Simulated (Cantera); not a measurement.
Predominance diagram of Fe at 1475 K against the partial pressures of O2 and S2 (log10, bar). Standard-state values (1 bar) from the NASA 1993 polynomials, evaluated with Cantera. Candidates: Fe(γ), FeO(s), FeS(l), Fe2O3(s), Fe3O4(s). Only these pure phases compete in this equilibrium. FeO, FeS: taken at fixed stoichiometry.

```
log p(S2) \ log p(O2)
        columns: -14, -13.3, -12.6, -12, -11.3, -10.6, -9.9, -9.2, -8.5, -7.9, -7.2, -6.5, -5.8, -5.1, -4.5, -3.8, -3.1, -2.4, -1.7, -1, -0.4, 0.3, 1
      0  A A A A A A A A A B B B B B B B B B B B B B B
     -1  A A A A A A A A C D B B B B B B B B B B B B B
     -2  A A A A A A A C C D D B B B B B B B B B B B B
     -3  A A A A A A C C C D D D B B B B B B B B B B B
     -4  A A A A C C C C C D D D B B B B B B B B B B B
     -5  E E E C C C C C C D D D D B B B B B B B B B B
     -6  E E E C C C C C C D D D D D B B B B B B B B B
     -7  E E E C C C C C C D D D D D D B B B B B B B B
     -8  E E E C C C C C C D D D D D D B B B B B B B B
     -9  E E E C C C C C C D D D D D D D B B B B B B B
    -10  E E E C C C C C C D D D D D D D D B B B B B B
    -11  E E E C C C C C C D D D D D D D D B B B B B B
    -12  E E E C C C C C C D D D D D D D D F B B B B B
```

A: FeS(l); B: out of reach (another gas would pass 10 bar, or a non-metal would condense); C: FeO(s); D: Fe3O4(s); E: Fe(γ); F: Fe2O3(s).
